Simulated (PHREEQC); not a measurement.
PHREEQC input (ion-association model, phreeqc.dat):

```
SOLUTION 1
  temp 11
  units mol/kgw
  pH 7 charge
  F 0.16
  P 0.0082
  Na 0.0164
END
```

Output (species under 1e-10 mol/kgw left out):

```
Initial solution 1.

-----------------------------Solution composition------------------------------

	Elements           Molality       Moles

	F                 1.600e-01   1.600e-01
	Na                1.640e-02   1.640e-02
	P                 8.200e-03   8.200e-03

----------------------------Description of solution----------------------------

                                       pH  =   2.062      Charge balance
                                       pe  =   4.000
    Specific Conductance (µS/cm,  11°C)  = 3297
                        Density (g/cm³)  =   1.00202
                               Volume (L)  =   1.00234
                        Activity of water  =   0.997
                 Ionic strength (mol/kgw)  =   2.613e-02
                       Mass of water (kg)  =   1.000e+00
                 Total alkalinity (eq/kg)  =  -1.518e-01
                       Temperature (°C)  =  11.00
                  Electrical balance (eq)  =   2.559e-16
 Percent error, 100*(Cat-|An|)/(Cat+|An|)  =   0.00
                               Iterations  =  10
                                  Total H  = 1.111806e+02
                                  Total O  = 5.553902e+01

----------------------------Distribution of species----------------------------

                                               Log       Log       Log    mole V
   Species          Molality    Activity  Molality  Activity     Gamma  cm³/mol

   H+              9.834e-03   8.671e-03    -2.007    -2.062    -0.055      0.00
   H2O             5.551e+01   9.968e-01     1.744    -0.001     0.000     18.02
F             1.600e-01
   HF              1.313e-01   1.321e-01    -0.882    -0.879     0.003     11.71
   F-              1.517e-02   1.297e-02    -1.819    -1.887    -0.068     -1.53
   HF2-            6.689e-03   5.753e-03    -2.175    -2.240    -0.065     21.28
   NaF             1.043e-04   1.049e-04    -3.982    -3.979     0.003      6.61
Na            1.640e-02
   Na+             1.630e-02   1.406e-02    -1.788    -1.852    -0.064     -2.21
   NaF             1.043e-04   1.049e-04    -3.982    -3.979     0.003      6.61
   NaHPO4-         7.711e-10   6.674e-10    -9.113    -9.176    -0.063     35.39
P             8.200e-03
   H2PO4-          4.267e-03   3.693e-03    -2.370    -2.433    -0.063     33.63
   H3PO4           3.933e-03   3.957e-03    -2.405    -2.403     0.003     46.46
   HPO4-2          4.382e-08   2.435e-08    -7.358    -7.613    -0.255      7.43
   NaHPO4-         7.711e-10   6.674e-10    -9.113    -9.176    -0.063     35.39

------------------------------Saturation indices-------------------------------

  Phase               SI** log IAP   log K(284 K,   1 atm)

  H2(g)           -12.15    -15.21   -3.06  H2
  H2O(g)           -1.88     -0.00    1.88  H2O
  O2(g)           -63.93    -66.70   -2.78  O2

**For a gas, SI = log10(fugacity). Fugacity = pressure * phi / 1 atm.
  For ideal gases, phi = 1.
```

No solid was allowed to form. At this temperature some constants are extrapolated from 25 °C, and those without enthalpy data are left unchanged. Rows of some solids may be left out of the saturation table. The pe isn't typed and stays at its default of 4, so the indices of metals, sulfur and redox gases mean little. The printed conductance leaves out ions that have no diffusion coefficient in the database. Solids whose constants lack an enthalpy keep their 25 °C log K in the table.
